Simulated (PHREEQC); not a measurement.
Model water analysis in mg/L, 18 °C, pH 6.41, pe 8.8:

| constituent | mg/L |
|---|---|
| Na | 211 |
| K | 11.1 |
| Ca | 219 |
| Mg | 41.4 |
| Cl | 383 |
| S(6) as SO4 | 990 |
| Alkalinity as HCO3 | 389 |
| Pb | 153 |
| B | 1.12 |
| Ba | 2.75 |

Valence states are taken as typed.

The numbers come from PHREEQC with the ion-association model, phreeqc.dat.

Q: The ionic strength comes out as 0.0399 mol/kgw. What activity coefficients do Pb(SO4)2-2, Ba+2, Mg+2, HCO3-, Pb+2 get?

A: Pb(SO4)2-2 0.49, Ba+2 0.49, Mg+2 0.52, HCO3- 0.84, Pb+2 0.49.

No solid was allowed to form. Saturation is exceeded, for instance for Cerussite, Barite; the values hold only as long as no solid forms. Species that the database lacks are ignored.
